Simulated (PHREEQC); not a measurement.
Make-up at 77 °C: 0.22 mol HF, 0.00066 mol (CH3)4NF and 0.0051 mol (NH4)2SiF6 per kg of water. Closed to the air; pH follows from the charge balance.

Model: ion-association model, phreeqc.dat, run in PHREEQC.

Each row changes one thing in this solution. No solid was allowed to form.

| case | pH | ionic strength (mol/kgw) | HF (mol/kgw) | F- (mol/kgw) | HF2- (mol/kgw) |
|---|---|---|---|---|---|
| as made | 2.02 | 0.0269 | 0.204 | 0.00619 | 0.00544 |
| (CH3)4NF from 0.00066 to 0.000132 mol/kgw | 2.01 | 0.0267 | 0.203 | 0.00604 | 0.00531 |
| temperature from 77 to 45 °C | 1.89 | 0.0309 | 0.198 | 0.00843 | 0.00714 |
| 0.029 mol/kgw Na3PO4 added | 2.96 | 0.103 | 0.133 | 0.0406 | 0.0232 |
| HF left out | ? | 0.0148 | 0.00581 | 0.00417 | 0.000105 |
| (NH4)2SiF6 replaced by NH4HCO3 at the same molality | 2.13 | 0.0140 | 0.200 | 0.00751 | 0.00649 |
| (NH4)2SiF6 replaced by HBF4 at the same molality | 1.92 | 0.0141 | 0.207 | 0.00476 | 0.00427 |
| (CH3)4NF replaced by KHF2 at the same molality | 2.02 | 0.0270 | 0.204 | 0.00619 | 0.00546 |
| (CH3)4NF left out | 2.01 | 0.0266 | 0.203 | 0.00600 | ? |

Task: Complete the blanks.

Result: 
- HF left out, pH: 3.41
- (CH3)4NF left out, HF2- (mol/kgw): 0.00528

Some of these states are supersaturated (in Quartz (slow to form), Chalcedony (slow to form), for instance). (CH3)4N+ isn't in the database: it is added as a free cation with an ion size of 4 Å. Away from 25 °C the constants follow the database's enthalpies or fits; those with neither stay at their 25 °C values. SiF6-2 is the database's only silicon fluoride.
